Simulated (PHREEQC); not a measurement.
Synthetic water in mg/L, 25 °C, pH 3.56, pe 12.3:

```json
[
 {"constituent": "Na", "mg/L": "68.7"},
 {"constituent": "K", "mg/L": "108"},
 {"constituent": "Ca", "mg/L": "88.8"},
 {"constituent": "Mg", "mg/L": "16"},
 {"constituent": "Cl", "mg/L": "87.5"},
 {"constituent": "S(6) as SO4", "mg/L": "473"},
 {"constituent": "Cd", "mg/L": "14.5"},
 {"constituent": "Pb", "mg/L": "3.52"}
]
```

Valence states are taken as typed.

The numbers come from PHREEQC with the ion-association model, wateq4f.dat.

Question: Give the saturation index SI = log(IAP/K) of Epsomite (MgSO4:7H2O), Anglesite (PbSO4), Cotunnite (PbCl2), before anything precipitates. Which could form?

Answer: Epsomite -4.00; Anglesite -0.09; Cotunnite -5.83. All of them are undersaturated. (pH 3.56.)

A positive SI says that a solid can form, not how fast.
